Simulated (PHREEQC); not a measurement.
2.4 g of hydrous ferric oxide (600 m²/g; 0.2 weak and 0.005 strong sites per Fe, Dzombak-Morel constants, diffuse double layer) in 1 kg of water with 0.1 mol/kgw of an inert sodium salt and 0.0065 mol CuCl2 and 0.0036 mol NiCl2, at 25 °C; the pH is set by adding NaOH or the inert anion's acid. Oxygen is held at 0.21 atm. No CO2 enters from the air. Precipitation was switched off in this run.

Base run: PHREEQC, ion-association model, wateq4f.dat. Each further column changes one thing. The table gives Cu sorbed (%).

```
pH    base  no electrostatic term (-no_edl)  background salt from 0.1 to 0.01 mol/kgw  oxide from 2.4 to 12 g/kgw  0.002 mol/kgw NaH2PO4 added
----  ----  -------------------------------  ----------------------------------------  --------------------------  ---------------------------
4      5.1                              5.5                                       5.6                        22.2                          4.1
4.75  34.5                             41.4                                      33.3                        80.2                         28.1
5.5   66.3                             77.8                                      59.9                        98.6                         51.4
6.25  76.4                             84.4                                      69.0                        99.9                         54.5
7     75.9                             84.3                                      66.6                       100.0                         56.5
7.75  66.4                             80.2                                      57.0                       100.0                         56.6
8.5   42.8                             59.6                                      35.0                       100.0                         42.1
9.25  14.2                             35.5                                      10.1                        99.9                         16.8
10     3.9                             27.3                                       2.9                        99.8                          7.3
```

In at least one series the solution becomes supersaturated in solids that the run did not let form, among them Tenorite, Atacamite, Ni(OH)2. The database's constant for dissolved Cu(OH)2 is higher than later reviews accept. H3PO4, which wateq4f.dat lacks, is added to it with the constant of phreeqc.dat. The database has no phosphate complexes of Cu, Ni.
